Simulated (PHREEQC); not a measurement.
Part of a PHREEQC output (ion-association model, phreeqc.dat) (species under 1e-09 mol/kgw left out):

```
Initial solution 1.

-----------------------------Solution composition------------------------------

	Elements           Molality       Moles

	Cl                8.400e-03   8.400e-03
	F                 7.100e-03   7.100e-03
	N(-3)             2.000e-03   2.000e-03
	P                 2.200e-04   2.200e-04
	Si                1.000e-03   1.000e-03

----------------------------Description of solution----------------------------

                                       pH  =   2.131      Charge balance
                                       pe  =   4.000
    Specific Conductance (µS/cm,  25°C)  = 3391
                        Density (g/cm³)  =   0.99732
                               Volume (L)  =   1.00324
                        Activity of water  =   1.000
                 Ionic strength (mol/kgw)  =   1.079e-02
                       Mass of water (kg)  =   1.000e+00
                 Total alkalinity (eq/kg)  =  -1.372e-02
                       Temperature (°C)  =  25.00
                  Electrical balance (eq)  =   2.567e-14
 Percent error, 100*(Cat-|An|)/(Cat+|An|)  =   0.00
                               Iterations  =  10
                                  Total H  = 1.110333e+02
                                  Total O  = 5.550845e+01

----------------------------Distribution of species----------------------------

                                               Log       Log       Log    mole V
   Species          Molality    Activity  Molality  Activity     Gamma  cm³/mol

   H+              8.124e-03   7.400e-03    -2.090    -2.131    -0.041      0.00
   H2O             5.551e+01   9.996e-01     1.744    -0.000     0.000     18.07
Cl            8.400e-03
   Cl-             8.400e-03   7.539e-03    -2.076    -2.123    -0.047     18.14
F             7.100e-03
   HF              2.837e-03   2.844e-03    -2.547    -2.546     0.001     12.50
   SiF6-2          6.619e-04   4.363e-04    -3.179    -3.360    -0.181     42.84
   F-              2.858e-04   2.563e-04    -3.544    -3.591    -0.047     -1.25
   HF2-            3.111e-06   2.796e-06    -5.507    -5.553    -0.046     22.13
N(-3)         2.000e-03
   NH4+            2.000e-03   1.787e-03    -2.699    -2.748    -0.049     18.02
P             2.200e-04
   H2PO4-          1.111e-04   1.002e-04    -3.954    -3.999    -0.045     33.29
   H3PO4           1.089e-04   1.092e-04    -3.963    -3.962     0.001     47.41
   HPO4-2          1.276e-09   8.408e-10    -8.894    -9.075    -0.181      6.98
Si            1.000e-03
   SiF6-2          6.619e-04   4.363e-04    -3.179    -3.360    -0.181     42.84
   H4SiO4          3.381e-04   3.390e-04    -3.471    -3.470     0.001     52.08

------------------------------Saturation indices-------------------------------

  Phase               SI** log IAP   log K(298 K,   1 atm)

  Chalcedony        0.08     -3.47   -3.55  SiO2
  H2(g)           -12.31    -15.41   -3.10  H2
  H2O(g)           -1.50     -0.00    1.50  H2O
  NH3(g)          -11.66     -9.86    1.80  NH3
  O2(g)           -58.66    -61.56   -2.89  O2
  Quartz            0.51     -3.47   -3.98  SiO2
  SiO2(a)          -0.76     -3.47   -2.71  SiO2

**For a gas, SI = log10(fugacity). Fugacity = pressure * phi / 1 atm.
  For ideal gases, phi = 1.
```

Task: What share of the Si does its main species hold, and what mean charge does dissolved Si carry?

Result: SiF6-2 holds 66 % of the Si; over all its species the charge per Si is -1.32.

No solid was allowed to form. Examples of supersaturated solids here: Quartz (slow to form), Chalcedony (slow to form). Others may be too. Complexes and solids missing from the database can't appear. SiF6-2 is the database's only silicon fluoride. Rows of some solids may be left out of the saturation table. The pe isn't typed and stays at its default of 4, so the indices of metals, sulfur and redox gases mean little. The printed conductance leaves out ions that have no diffusion coefficient in the database.
